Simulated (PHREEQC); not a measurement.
Model water analysis in mmol/kgw, 65 °C, pH 8.8, pe -1.6: Na 85.1; K 1.67; Ca 0.0702; Mg 5.02; Cl 77.1; S(6) 8.67; Alkalinity (meq/kgw) 1.23; Sr 0.0148; Ba 0.02; Li 0.014; Mn(2) 0.119.

Valence states are taken as typed.

The numbers come from PHREEQC with the ion-association model, phreeqc.dat.

Precipitation was switched off in this run.

Task: Order these C species by the share of C that they hold, largest first: MnCO3, CO3-2, NaCO3-, MgCO3, HCO3-.

Result: HCO3- (61 %), NaCO3- (20 %), CO3-2 (6.2 %), MgCO3 (4.9 %), MnCO3 (3.8 %)

Task: Order these Mg species by the share of Mg that they hold, largest first: MgOH+, MgHCO3+, Mg+2, MgSO4, MgCO3.

Result: Mg+2 (67 %), MgSO4 (30 %), MgOH+ (1.8 %), MgCO3 (0.73 %), MgHCO3+ (0.20 %)

The pH is 8.80 and the ionic strength 0.101 mol/kgw. Saturation is exceeded, for instance for Rhodochrosite, Barite; the values hold only as long as no solid forms. Complexes and solids missing from the database can't appear. Away from 25 °C the constants follow the database's enthalpies or fits; those with neither stay at their 25 °C values.
